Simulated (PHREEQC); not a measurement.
PHREEQC input (ion-association model, phreeqc.dat):

```
SOLUTION 1
  temp 25
  pressure 300
  units mol/kgw
  pH 7 charge
  F 0.00297
  N(-3) 0.00017
  S(6) 0.062
END
```

Output:

```
Initial solution 1.

-----------------------------Solution composition------------------------------

	Elements           Molality       Moles

	F                 2.970e-03   2.970e-03
	N(-3)             1.700e-04   1.700e-04
	S(6)              6.200e-02   6.200e-02

----------------------------Description of solution----------------------------

                                       pH  =   1.175      Charge balance
                                       pe  =   4.000
    Specific Conductance (µS/cm,  25°C)  = 27605
                        Density (g/cm³)  =   1.01439
                               Volume (L)  =   0.99187
                        Activity of water  =   0.998
                 Ionic strength (mol/kgw)  =   9.972e-02
                       Mass of water (kg)  =   1.000e+00
                 Total alkalinity (eq/kg)  =  -1.268e-01
                       Temperature (°C)  =  25.00
                           Pressure (atm)  = 300.00
                  Electrical balance (eq)  =   6.245e-17
 Percent error, 100*(Cat-|An|)/(Cat+|An|)  =   0.00
                               Iterations  =  10
                                  Total H  = 1.111399e+02
                                  Total O  = 5.575422e+01

----------------------------Distribution of species----------------------------

                                               Log       Log       Log    mole V
   Species          Molality    Activity  Molality  Activity     Gamma  cm³/mol

   H+              8.073e-02   6.682e-02    -1.093    -1.175    -0.082      0.00
   OH-             2.540e-13   1.943e-13   -12.595   -12.712    -0.116     -2.73
   H2O             5.551e+01   9.975e-01     1.744    -0.001     0.000     17.83
F             2.970e-03
   HF              2.923e-03   2.991e-03    -2.534    -2.524     0.010     13.05
   F-              4.595e-05   3.514e-05    -4.338    -4.454    -0.116     -0.30
   HF2-            4.571e-07   3.584e-07    -6.340    -6.446    -0.106     22.41
H(0)          4.362e-14
   H2              2.181e-14   2.232e-14   -13.661   -13.651     0.010     28.48
N(-3)         1.700e-04
   NH4+            1.571e-04   1.175e-04    -3.804    -3.930    -0.126     18.64
   NH4SO4-         1.291e-05   1.012e-05    -4.889    -4.995    -0.106     38.10
   NH3             9.075e-13   9.286e-13   -12.042   -12.032     0.010     24.89
O(0)          0.000e+00
   O2              0.000e+00   0.000e+00   -65.362   -65.352     0.010     29.99
S(6)          6.200e-02
   HSO4-           4.315e-02   3.383e-02    -1.365    -1.471    -0.106     39.92
   SO4-2           1.884e-02   7.125e-03    -1.725    -2.147    -0.422     14.29
   NH4SO4-         1.291e-05   1.012e-05    -4.889    -4.995    -0.106     38.10

------------------------------Saturation indices-------------------------------

  Phase               SI** log IAP   log K(298 K, 300 atm)

  H2(g)           -10.40    -13.65   -3.25  H2
  H2O(g)           -1.41     -0.00    1.41  H2O
  NH3(g)          -13.70    -12.03    1.66  NH3
  O2(g)           -62.30    -65.35   -3.05  O2

**For a gas, SI = log10(fugacity). Fugacity = pressure * phi / 1 atm.
  For ideal gases, phi = 1.
```

No solid was allowed to form. Complexes and solids missing from the database can't appear. Under pressure, the constants of complexes without a molar volume in the database are unreliable. Rows of some solids may be left out of the saturation table. The pe isn't typed and stays at its default of 4, so the indices of metals, sulfur and redox gases mean little. Solids without a molar volume get a wrong pressure term in the table.
